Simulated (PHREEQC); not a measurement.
PHREEQC input (ion-association model, wateq4f.dat):

```
SOLUTION 1
  temp 20
  units mol/kgw
  pH 7 charge
  N(5) 0.055
  B 0.0038
END
```

Output (species under 1e-10 mol/kgw left out):

```
Initial solution 1.

-----------------------------Solution composition------------------------------

	Elements           Molality       Moles

	B                 3.800e-03   3.800e-03
	N(5)              5.500e-02   5.500e-02

----------------------------Description of solution----------------------------

                                       pH  =   1.330      Charge balance
                                       pe  =   4.000
                        Activity of water  =   0.998
                 Ionic strength (mol/kgw)  =   5.500e-02
                       Mass of water (kg)  =   1.000e+00
                 Total alkalinity (eq/kg)  =  -5.500e-02
                       Temperature (°C)  =  20.00
                  Electrical balance (eq)  =   9.333e-17
 Percent error, 100*(Cat-|An|)/(Cat+|An|)  =   0.00
                               Iterations  =   8
                                  Total H  = 1.110788e+02
                                  Total O  = 5.568262e+01

----------------------------Distribution of species----------------------------

                                               Log       Log       Log    mole V
   Species          Molality    Activity  Molality  Activity     Gamma  cm³/mol

   H+              5.500e-02   4.680e-02    -1.260    -1.330    -0.070      0.00
   H2O             5.551e+01   9.981e-01     1.744    -0.001     0.000     18.05
B             3.800e-03
   H3BO3           3.800e-03   3.848e-03    -2.420    -2.415     0.006     (0)
N(5)          5.500e-02
   NO3-            5.500e-02   4.405e-02    -1.260    -1.356    -0.096     (0)

------------------------------Saturation indices-------------------------------

  Phase               SI** log IAP   log K(293 K,   1 atm)

  H2(g)           -10.66    -13.79   -3.13  H2
  H2O(g)           -1.64     -0.00    1.64  H2O
  O2(g)           -63.59    -66.45   -2.85  O2

**For a gas, SI = log10(fugacity). Fugacity = pressure * phi / 1 atm.
  For ideal gases, phi = 1.
```

No solid was allowed to form. Rows of some solids may be left out of the saturation table. The pe isn't typed and stays at its default of 4, so the indices of metals, sulfur and redox gases mean little.
